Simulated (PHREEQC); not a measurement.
Part of a PHREEQC output (ion-association model, wateq4f.dat) (species under 1e-09 mol/kgw left out):

```
Initial solution 1.

-----------------------------Solution composition------------------------------

	Elements           Molality       Moles

	Al                2.929e-05   2.929e-05
	Ca                1.909e-02   1.909e-02
	Cl                2.416e-02   2.416e-02
	K                 4.263e-04   4.263e-04
	Mg                1.020e-02   1.020e-02
	Mn(2)             4.935e-04   4.935e-04
	Na                6.858e-03   6.858e-03
	S(6)              2.174e-02   2.174e-02
	Zn                1.467e-05   1.467e-05

----------------------------Description of solution----------------------------

                                       pH  =   2.980
                                       pe  =   9.400
                        Activity of water  =   0.999
                 Ionic strength (mol/kgw)  =   8.427e-02
                       Mass of water (kg)  =   1.000e+00
                 Total alkalinity (eq/kg)  =  -1.870e-03
                       Temperature (°C)  =  20.00
                  Electrical balance (eq)  =   1.199e-03
 Percent error, 100*(Cat-|An|)/(Cat+|An|)  =   1.19
                               Iterations  =   8
                                  Total H  = 1.110143e+02
                                  Total O  = 5.559319e+01

----------------------------Distribution of species----------------------------

                                               Log       Log       Log    mole V
   Species          Molality    Activity  Molality  Activity     Gamma  cm³/mol

   H+              1.256e-03   1.047e-03    -2.901    -2.980    -0.079      0.00
   H2O             5.551e+01   9.987e-01     1.744    -0.001     0.000     18.05
Al            2.929e-05
   AlSO4+          2.046e-05   1.615e-05    -4.689    -4.792    -0.103     (0)
   Al+3            5.671e-06   1.101e-06    -5.246    -5.958    -0.712     (0)
   Al(SO4)2-       3.132e-06   2.472e-06    -5.504    -5.607    -0.103     (0)
   AlOH+2          1.835e-08   7.509e-09    -7.736    -8.124    -0.388     (0)
   AlHSO4+2        3.649e-09   1.439e-09    -8.438    -8.842    -0.404     (0)
Ca            1.909e-02
   Ca+2            1.379e-02   5.694e-03    -1.861    -2.245    -0.384     (0)
   CaSO4           5.265e-03   5.368e-03    -2.279    -2.270     0.008     (0)
   CaHSO4+         3.916e-05   3.103e-05    -4.407    -4.508    -0.101     (0)
Cl            2.416e-02
   Cl-             2.415e-02   1.879e-02    -1.617    -1.726    -0.109     (0)
   MnCl+           1.463e-05   1.164e-05    -4.835    -4.934    -0.099     (0)
   ZnCl+           2.086e-07   1.633e-07    -6.681    -6.787    -0.106     (0)
   MnCl2           9.362e-08   9.545e-08    -7.029    -7.020     0.008     (0)
   ZnCl2           3.087e-09   3.147e-09    -8.510    -8.502     0.008     (0)
K             4.263e-04
   K+              4.135e-04   3.218e-04    -3.384    -3.492    -0.109     (0)
   KSO4-           1.282e-05   1.025e-05    -4.892    -4.989    -0.097     (0)
Mg            1.020e-02
   Mg+2            7.146e-03   3.058e-03    -2.146    -2.515    -0.369     (0)
   MgSO4           3.056e-03   3.115e-03    -2.515    -2.506     0.008     (0)
Mn(2)         4.935e-04
   Mn+2            3.596e-04   1.520e-04    -3.444    -3.818    -0.374     (0)
   MnSO4           1.192e-04   1.216e-04    -3.924    -3.915     0.008     (0)
   MnCl+           1.463e-05   1.164e-05    -4.835    -4.934    -0.099     (0)
   MnCl2           9.362e-08   9.545e-08    -7.029    -7.020     0.008     (0)
Na            6.858e-03
   Na+             6.698e-03   5.320e-03    -2.174    -2.274    -0.100     (0)
   NaSO4-          1.599e-04   1.279e-04    -3.796    -3.893    -0.097     (0)
S(6)          2.174e-02
   SO4-2           1.248e-02   4.955e-03    -1.904    -2.305    -0.401     (0)
   CaSO4           5.265e-03   5.368e-03    -2.279    -2.270     0.008     (0)
   MgSO4           3.056e-03   3.115e-03    -2.515    -2.506     0.008     (0)
   HSO4-           5.744e-04   4.533e-04    -3.241    -3.344    -0.103     (0)
   NaSO4-          1.599e-04   1.279e-04    -3.796    -3.893    -0.097     (0)
   MnSO4           1.192e-04   1.216e-04    -3.924    -3.915     0.008     (0)
   CaHSO4+         3.916e-05   3.103e-05    -4.407    -4.508    -0.101     (0)
   AlSO4+          2.046e-05   1.615e-05    -4.689    -4.792    -0.103     (0)
   KSO4-           1.282e-05   1.025e-05    -4.892    -4.989    -0.097     (0)
   ZnSO4           4.425e-06   4.512e-06    -5.354    -5.346     0.008     (0)
   Al(SO4)2-       3.132e-06   2.472e-06    -5.504    -5.607    -0.103     (0)
   Zn(SO4)2-2      4.790e-07   1.890e-07    -6.320    -6.724    -0.404     (0)
   AlHSO4+2        3.649e-09   1.439e-09    -8.438    -8.842    -0.404     (0)
Zn            1.467e-05
   Zn+2            9.554e-06   4.039e-06    -5.020    -5.394    -0.374     (0)
   ZnSO4           4.425e-06   4.512e-06    -5.354    -5.346     0.008     (0)
   Zn(SO4)2-2      4.790e-07   1.890e-07    -6.320    -6.724    -0.404     (0)
   ZnCl+           2.086e-07   1.633e-07    -6.681    -6.787    -0.106     (0)
   ZnCl2           3.087e-09   3.147e-09    -8.510    -8.502     0.008     (0)

------------------------------Saturation indices-------------------------------

  Phase               SI** log IAP   log K(293 K,   1 atm)

  Al(OH)3(a)       -8.15      2.98   11.13  Al(OH)3
  AlumK            -8.81    -14.07   -5.26  KAl(SO4)2:12H2O
  Alunite          -7.33     -8.10   -0.77  KAl3(SO4)2(OH)6
  Basaluminite    -19.04      3.66   22.70  Al4(OH)10SO4
  Bianchite        -5.94     -7.70   -1.76  ZnSO4:6H2O
  Birnessite      -16.70     26.90   43.60  MnO2
  Boehmite         -5.96      2.98    8.94  AlOOH
  Brucite         -13.73      3.44   17.18  Mg(OH)2
  Diaspore         -4.21      2.98    7.19  AlOOH
  Epsomite         -2.65     -4.82   -2.18  MgSO4:7H2O
  Gibbsite         -5.41      2.98    8.40  Al(OH)3
  Goslarite        -5.70     -7.70   -2.00  ZnSO4:7H2O
  Gypsum            0.03     -4.55   -4.58  CaSO4:2H2O
  H2(g)           -24.76    -27.89   -3.13  H2
  H2O(g)           -1.64     -0.00    1.64  H2O
  Halite           -5.57     -4.00    1.57  NaCl
  Hausmannite     -31.10     31.18   62.29  Mn3O4
  Jurbanite        -2.05     -5.28   -3.23  AlOHSO4
  Manganite       -10.82     14.52   25.34  MnOOH
  Mirabilite       -5.51     -6.86   -1.35  Na2SO4:10H2O
  MnCl2:4H2O       -9.77     -7.27    2.49  MnCl2:4H2O
  MnSO4            -8.99     -6.12    2.86  MnSO4
  Nsutite         -15.66     26.90   42.56  MnO2
  O2(g)           -35.39    -38.25   -2.85  O2
  Portlandite     -19.47      3.71   23.19  Ca(OH)2
  Pyrochroite     -13.06      2.14   15.20  Mn(OH)2
  Pyrolusite      -15.29     26.90   42.19  MnO2
  Thenardite       -6.68     -6.85   -0.17  Na2SO4
  Zincite(c)      -10.85      0.57   11.41  ZnO
  Zincosite       -10.95     -7.70    3.25  ZnSO4
  Zn(OH)2-a       -11.88      0.57   12.45  Zn(OH)2
  Zn(OH)2-b       -11.18      0.57   11.75  Zn(OH)2
  Zn(OH)2-c       -11.63      0.57   12.20  Zn(OH)2
  Zn(OH)2-e       -10.93      0.57   11.50  Zn(OH)2
  Zn(OH)2-g       -11.14      0.57   11.71  Zn(OH)2
  Zn2(OH)2SO4     -14.63     -7.13    7.50  Zn2(OH)2SO4
  Zn2(OH)3Cl      -18.78     -3.58   15.20  Zn2(OH)3Cl
  Zn3O(SO4)2      -34.63    -14.83   19.80  ZnO:2ZnSO4
  Zn4(OH)6SO4     -34.40     -6.00   28.40  Zn4(OH)6SO4
  Zn5(OH)8Cl2     -45.08     -6.58   38.50  Zn5(OH)8Cl2
  ZnCl2           -16.09     -8.85    7.25  ZnCl2
  ZnMetal         -50.41    -24.19   26.22  Zn
  ZnO(a)          -10.74      0.57   11.31  ZnO
  ZnSO4:H2O        -7.26     -7.70   -0.44  ZnSO4:H2O

**For a gas, SI = log10(fugacity). Fugacity = pressure * phi / 1 atm.
  For ideal gases, phi = 1.
```

What share of the Al does its main species hold, and what mean charge does dissolved Al carry?

AlSO4+ holds 70 % of the Al; over all its species the charge per Al is 1.17.

Precipitation was switched off in this run. Complexes and solids missing from the database can't appear. Rows of some solids may be left out of the saturation table.
